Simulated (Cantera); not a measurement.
Source: NASA polynomial tables (part measured, part estimated), evaluated in Cantera. Values are per mole of reaction as written; species without (g) are pure solids or liquids, kept so even where they would boil at 1 bar.

2 Ca(OH)2 + O2(g) = 2 CaO + 2 H2O2(g)

```csv
T (K),ΔH° (kJ),ΔS° (J/K),ΔG° (kJ),log10 K
600,…,…,…,…
700,413.5,139.7,315.7,-23.55
800,409.6,134.6,301.9,-19.71
900,…,…,…,…
1000,401.8,125.8,275.9,-14.41
```

Fill in the missing entries.


- 600, ΔH° (kJ): 417.3
- 600, ΔS° (J/K): 145.7
- 600, ΔG° (kJ): 329.9
- 600, log10 K: -28.72
- 900, ΔH° (kJ): 405.7
- 900, ΔS° (J/K): 130.0
- 900, ΔG° (kJ): 288.7
- 900, log10 K: -16.76
